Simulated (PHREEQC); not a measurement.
## Acid mine or pickling water

Model water analysis in mg/kgw, 20 °C, pH 2.03: Na 1900; K 36.4; Ca 47.7; Mg 561; Cl 177; S(6) as SO4 7090; Ba 1.92.

Valence states are taken as typed.

Equilibrium calculation in PHREEQC: Pitzer model, pitzer.dat.

```yaml
ionic_strength: 0.227 mol/kgw
specific_conductance: 13600 µS/cm
density: 1.007 g/cm³
osmotic_coefficient: 0.785
total_alkalinity: -27.2 meq/kg
charge_balance_error: 2.4 %
```

```tsv
species	molality	activity	log γ
Na+	0.0827	0.0598	-0.141
SO4-2	0.0601	0.0128	-0.673
Mg+2	0.0231	0.00510	-0.656
HSO4-	0.0137	0.00988	-0.143
H+	0.0135	0.00933	-0.160
Cl-	0.00499	0.00353	-0.150
Ca+2	0.00119	0.000218	-0.738
K+	0.000931	0.000657	-0.151
Ba+2	1.40e-5	2.78e-6	-0.701
```

This is a speciation only: nothing precipitates in the calculation. Saturation is exceeded, for instance for Barite; the values hold only as long as no solid forms. Complexes and solids missing from the database can't appear.
